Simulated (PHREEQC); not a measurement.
PHREEQC input (ion-association model, phreeqc.dat):

```
SOLUTION 1
  temp 80
  units mmol/kgw
  pH 7 charge
  P 3.7
  Na 8.2
  F 4.5
END
```

Output (species under 1e-10 mol/kgw left out):

```
Initial solution 1.

-----------------------------Solution composition------------------------------

	Elements           Molality       Moles

	F                 4.500e-03   4.500e-03
	Na                8.200e-03   8.200e-03
	P                 3.700e-03   3.700e-03

----------------------------Description of solution----------------------------

                                       pH  =   5.346      Charge balance
                                       pe  =   4.000
    Specific Conductance (µS/cm,  80°C)  = 1811
                        Density (g/cm³)  =   0.97230
                               Volume (L)  =   1.02914
                        Activity of water  =   1.000
                 Ionic strength (mol/kgw)  =   8.275e-03
                       Mass of water (kg)  =   1.000e+00
                 Total alkalinity (eq/kg)  =  -2.187e-19
                       Temperature (°C)  =  80.00
                  Electrical balance (eq)  =   2.506e-15
 Percent error, 100*(Cat-|An|)/(Cat+|An|)  =   0.00
                               Iterations  =   9
                                  Total H  = 1.110198e+02
                                  Total O  = 5.552102e+01

----------------------------Distribution of species----------------------------

                                               Log       Log       Log    mole V
   Species          Molality    Activity  Molality  Activity     Gamma  cm³/mol

   H+              4.949e-06   4.506e-06    -5.305    -5.346    -0.041      0.00
   OH-             6.371e-08   5.719e-08    -7.196    -7.243    -0.047     -4.56
   H2O             5.551e+01   9.997e-01     1.744    -0.000     0.000     18.54
F             4.500e-03
   F-              4.401e-03   3.951e-03    -2.356    -2.403    -0.047     -2.59
   HF              7.890e-05   7.905e-05    -4.103    -4.102     0.001     13.90
   NaF             1.672e-05   1.675e-05    -4.777    -4.776     0.001      8.44
   HF2-            1.489e-06   1.338e-06    -5.827    -5.873    -0.046     22.36
Na            8.200e-03
   Na+             8.182e-03   7.369e-03    -2.087    -2.133    -0.045      0.17
   NaF             1.672e-05   1.675e-05    -4.777    -4.776     0.001      8.44
   NaHPO4-         9.263e-07   8.360e-07    -6.033    -6.078    -0.045     32.91
P             3.700e-03
   H2PO4-          3.607e-03   3.255e-03    -2.443    -2.487    -0.045     31.43
   HPO4-2          8.809e-05   5.819e-05    -4.055    -4.235    -0.180      3.08
   H3PO4           3.750e-06   3.757e-06    -5.426    -5.425     0.001     49.08
   NaHPO4-         9.263e-07   8.360e-07    -6.033    -6.078    -0.045     32.91

------------------------------Saturation indices-------------------------------

  Phase               SI** log IAP   log K(353 K,   1 atm)

  H2(g)           -18.91    -22.04   -3.13  H2
  H2O(g)           -0.33     -0.00    0.33  H2O
  O2(g)           -30.20    -33.31   -3.11  O2

**For a gas, SI = log10(fugacity). Fugacity = pressure * phi / 1 atm.
  For ideal gases, phi = 1.
```

Precipitation was switched off in this run. At this temperature some constants are extrapolated from 25 °C, and those without enthalpy data are left unchanged. Rows of some solids may be left out of the saturation table. The pe isn't typed and stays at its default of 4, so the indices of metals, sulfur and redox gases mean little. Solids whose constants lack an enthalpy keep their 25 °C log K in the table.
